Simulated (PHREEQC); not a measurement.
Arsenic or selenium liquor: speciation

A solution holds 0.00062 mol/kgw H3AsO3 and 7.3e-05 mol/kgw ZnSO4, at 20 °C. Closed to the air; pH follows from the charge balance.

The numbers come from PHREEQC with the ion-association model, wateq4f.dat.

Question: Give the saturation index SI = log(IAP/K) of Arsenolite (As2O3), Zn(OH)2-e (Zn(OH)2), Zincite(c) (ZnO), Zn(OH)2-a (Zn(OH)2), before anything precipitates. Which could form?

Answer: Arsenolite -4.95; Zn(OH)2-e -3.30; Zincite(c) -3.21; Zn(OH)2-a -4.25. All of them are undersaturated. (pH 6.19.)

A positive SI says that a solid can form, not how fast.
